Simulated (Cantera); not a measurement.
Input (Python, Cantera) and output of one run.

```python
import numpy as np
import cantera as ct

gas_names = """
    C CH CH2 CH3 CH2OH CH3O CH4 CH3OH CN CO CO2 COOH C2 C2H CHCO,ketyl C2H2,acetylene C2H2,vinylidene
    CH2CO,ketene C2H3,vinyl CH3CN CH3CO,acetyl C2H4 C2H4O,ethylen CH3CHO,ethanal CH3COOH (HCOOH)2 C2H5
    C2H6 CH3OCH3 C2H5OH CCN CNC C2N2 C2O C3 C3H3,propargyl C3H4,allene C3H4,propyne C3H4,cyclo-
    C3H5,allyl C3H6,propylene C3H6,cyclo- C3H6O C3H7,n-propyl C3H7,i-propyl C3H8 C3H8O,1propanol
    C3H8O,2propanol C3O2 C4 C4H2 C4H4,1,3-cyclo- C4H6,butadiene C4H6,2-butyne C4H6,cyclo- C4H8,1-butene
    C4H8,cis2-buten C4H8,tr2-butene C4H8,isobutene C4H8,cyclo- (CH3COOH)2 C4H9,n-butyl C4H9,i-butyl
    C4H9,s-butyl C4H9,t-butyl C4H10,isobutane C4H10,n-butane C4N2 C5 C5H6,1,3cyclo- C5H8,cyclo-
    C5H10,1-pentene C5H10,cyclo- C5H11,pentyl C5H11,t-pentyl C5H12,n-pentane C5H12,i-pentane
    CH3C(CH3)2CH3 C6H2 C6H5,phenyl C6H5O,phenoxy C6H6 C6H5OH,phenol C6H10,cyclo- C6H12,1-hexene
    C6H12,cyclo- C6H13,n-hexyl C7H7,benzyl C7H8 C7H8O,cresol C7H14,1-heptene C7H15,n-heptyl
    C7H16,n-heptane C8H8,styrene C8H10,ethylbenz C8H16,1-octene C8H17,n-octyl C8H18,isooctane
    C8H18,n-octane C9H19,n-nonyl C10H8,naphthale C10H21,n-decyl C12H9,o-bipheny C12H10,bipheny H HCN HCO
    HCCN HNC HNCO HNO HNO2 HNO3 HO2 H2 HCHO,formaldehy HCOOH H2O H2O2 N NCO NH NH2 NH3 NH2OH NO NO2 NO3
    N2 N2H2 N2H4 N2O O OH O2 O3
""".split()
cond_names = """
    C(gr) C6H6(L) C7H8(L) C8H18(L),n-octa H2O(s) H2O(L)
""".split()


def load(file, names, dense=False):
    # The tables refer to 1 bar. Condensed volumes are neglected.
    table = {s.name: s for s in ct.Species.list_from_file(file)}
    out = []
    for n in names:
        d = dict(table[n].input_data)
        d["thermo"] = dict(d["thermo"], **{"reference-pressure": 1e5})
        if dense:
            d["equation-of-state"] = {"model": "constant-volume", "density": "1e6 g/cm^3"}
        out.append(ct.Species.from_dict(d))
    return out


gas = ct.Solution(thermo="ideal-gas", species=load("nasa_gas.yaml", gas_names))
cond = {s.name: ct.Solution(thermo="fixed-stoichiometry", species=[s], name=s.name)
        for s in load("nasa_condensed.yaml", cond_names, dense=True)}
atoms = {
    'C2H4': {'C': 2, 'H': 4},
    'O2': {'O': 2},
    'N2': {'N': 2},
}
top_T = {'C(gr)': 4500}  # K; cautious upper limits of use, not melting points


def equilibrate(T, P, feed):
    n = {}
    for name, mol in feed.items():
        for a, k in atoms[name].items():
            n[a] = n.get(a, 0.0) + k * mol
    gas.TPX = T, P, n
    mass = sum(n.values()) * gas.mean_molecular_weight
    gas.equilibrate("TP")
    valid = [c for c in cond.values() if c.min_temp <= T <= top_T.get(c.name, c.max_temp)]
    mix = ct.Mixture([(gas, mass / gas.mean_molecular_weight)] + [(c, 0.0) for c in valid])
    mix.T, mix.P = T, P
    mix.equilibrate("TP", solver="vcs", rtol=1e-11, max_steps=5000)
    return mix


results = []
T = 1823  # K
P = 180000  # Pa
for m in [0.22, 0.35, 0.56, 0.89, 1.4, 2.2, 3.5, 5.6, 8.9, 14, 22, 35]:
    feed = {'C2H4': 1, 'O2': 0.12, 'N2': m}  # mol
    mix = equilibrate(T, P, feed)
    results.append((T, P, feed, dict(zip(mix.species_names, mix.species_moles))))

top = {s: max(r[3][s] / sum(r[3][g] for g in gas_names) for r in results) for s in gas_names}
cols = sorted((s for s in top if top[s] > 0.0001), key=lambda s: -top[s])[:9]
seen = [c for c in cond_names if any(r[3].get(c, 0) > 1e-12 for r in results)]
print("log10 of partial pressures in bar; condensed amounts in mol")
print(f"{'n(N2)':>10s}" + "".join(f"{s[:9]:>10s}" for s in cols + seen))
for T, P, feed, n in results:
    ng = sum(n[g] for g in gas_names)
    print(f"{feed['N2']:10.4g}" + "".join(f"{np.log10(max(n[s] / ng * P / 1e5, 1e-99)):10.3f}" for s in cols)
          + "".join(f"{n.get(c, 0):10.4g}" for c in seen))
```

Result:

```
log10 of partial pressures in bar; condensed amounts in mol
     n(N2)        N2        H2        CO       HCN       CH4         H C2H2,acet       HNC     C(gr)
      0.22    -0.798     0.164    -0.755    -2.481    -2.818    -3.281    -3.511    -3.879     1.752
      0.35    -0.617     0.142    -0.778    -2.402    -2.863    -3.292    -3.533    -3.800     1.751
      0.56    -0.446     0.108    -0.812    -2.333    -2.931    -3.309    -3.567    -3.732      1.75
      0.89    -0.293     0.059    -0.860    -2.281    -3.029    -3.334    -3.616    -3.679     1.748
       1.4    -0.161    -0.007    -0.926    -2.248    -3.160    -3.367    -3.682    -3.647     1.746
       2.2    -0.051    -0.093    -1.012    -2.236    -3.333    -3.410    -3.768    -3.635     1.743
       3.5     0.039    -0.205    -1.123    -2.247    -3.557    -3.466    -3.880    -3.645     1.739
       5.6     0.108    -0.341    -1.259    -2.280    -3.829    -3.534    -4.016    -3.679     1.735
       8.9     0.157    -0.494    -1.411    -2.332    -4.135    -3.610    -4.169    -3.731     1.729
        14     0.190    -0.659    -1.575    -2.398    -4.464    -3.693    -4.334    -3.797     1.721
        22     0.213    -0.834    -1.749    -2.474    -4.814    -3.780    -4.509    -3.873     1.712
        35     0.228    -1.022    -1.936    -2.561    -5.190    -3.874    -4.697    -3.959       1.7
```

These are equilibrium values from Cantera (NASA tables, ideal gas, pure condensed phases), not measurements of a reactor.
